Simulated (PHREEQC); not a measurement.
PHREEQC input (ion-association model, wateq4f.dat):

```
SOLUTION 1
  temp 15
  units mol/kgw
  pH 7 charge
  Cl 0.75
  S(6) 0.00068
  Cu(2) 0.00068
END
```

Output (species under 1e-12 mol/kgw left out):

```
Initial solution 1.

-----------------------------Solution composition------------------------------

	Elements           Molality       Moles

	Cl                7.500e-01   7.500e-01
	Cu(2)             6.800e-04   6.800e-04
	S(6)              6.800e-04   6.800e-04

----------------------------Description of solution----------------------------

                                       pH  =   0.248      Charge balance
                                       pe  =   4.000
                        Activity of water  =   0.974
                 Ionic strength (mol/kgw)  =   7.511e-01
                       Mass of water (kg)  =   1.000e+00
                 Total alkalinity (eq/kg)  =  -7.500e-01
                       Temperature (°C)  =  15.00
                  Electrical balance (eq)  =   5.644e-12
 Percent error, 100*(Cat-|An|)/(Cat+|An|)  =   0.00
                               Iterations  =  11
                                  Total H  = 1.117624e+02
                                  Total O  = 5.550894e+01

----------------------------Distribution of species----------------------------

                                               Log       Log       Log    mole V
   Species          Molality    Activity  Molality  Activity     Gamma  cm³/mol

   H+              7.494e-01   5.652e-01    -0.125    -0.248    -0.122      0.00
   H2O             5.551e+01   9.745e-01     1.744    -0.011     0.000     18.03
Cl            7.500e-01
   Cl-             7.498e-01   4.655e-01    -0.125    -0.332    -0.207     (0)
   CuCl+           1.425e-04   8.915e-05    -3.846    -4.050    -0.204     (0)
   CuCl2           1.676e-05   1.993e-05    -4.776    -4.701     0.075     (0)
   CuCl3-          4.381e-08   2.740e-08    -7.358    -7.562    -0.204     (0)
   CuCl4-2         2.638e-10   5.030e-11    -9.579   -10.298    -0.720     (0)
Cu(2)         6.800e-04
   Cu+2            5.205e-04   1.181e-04    -3.284    -3.928    -0.644     (0)
   CuCl+           1.425e-04   8.915e-05    -3.846    -4.050    -0.204     (0)
   CuCl2           1.676e-05   1.993e-05    -4.776    -4.701     0.075     (0)
   CuSO4           1.715e-07   2.039e-07    -6.766    -6.691     0.075     (0)
   CuCl3-          4.381e-08   2.740e-08    -7.358    -7.562    -0.204     (0)
   CuCl4-2         2.638e-10   5.030e-11    -9.579   -10.298    -0.720     (0)
   CuOH+           3.256e-12   2.036e-12   -11.487   -11.691    -0.204     (0)
H(0)          4.218e-12
   H2              2.109e-12   2.507e-12   -11.676   -11.601     0.075     (0)
S(6)          6.800e-04
   HSO4-           6.288e-04   4.049e-04    -3.201    -3.393    -0.191     (0)
   SO4-2           5.103e-05   9.081e-06    -4.292    -5.042    -0.750     (0)
   CuSO4           1.715e-07   2.039e-07    -6.766    -6.691     0.075     (0)

------------------------------Saturation indices-------------------------------

  Phase               SI** log IAP   log K(288 K,   1 atm)

  Antlerite       -24.17    -15.88    8.29  Cu3(OH)4SO4
  Atacamite       -15.29     -7.48    7.82  Cu2(OH)3Cl
  Brochantite     -34.67    -19.33   15.34  Cu4(OH)6SO4
  Chalcanthite     -6.35     -9.03   -2.68  CuSO4:5H2O
  Cu(OH)2         -12.48     -3.45    9.03  Cu(OH)2
  CuOCuSO4        -24.85    -12.41   12.43  CuO:CuSO4
  CuSO4           -12.44     -8.97    3.47  CuSO4
  H2(g)            -8.50    -11.60   -3.11  H2
  H2O(g)           -1.79     -0.01    1.78  H2O
  Langite         -37.14    -19.34   17.80  Cu4(OH)6SO4:H2O
  Melanothallite   -8.64     -4.59    4.04  CuCl2
  O2(g)           -69.73    -72.54   -2.81  O2
  Tenorite        -11.45     -3.44    8.01  CuO

**For a gas, SI = log10(fugacity). Fugacity = pressure * phi / 1 atm.
  For ideal gases, phi = 1.
```

No solid was allowed to form. Caution: at this ionic strength the ion-association model is outside its range; a Pitzer model would be the better tool where its parameters exist. Rows of some solids may be left out of the saturation table. The pe isn't typed and stays at its default of 4, so the indices of metals, sulfur and redox gases mean little. Solids whose constants lack an enthalpy keep their 25 °C log K in the table.
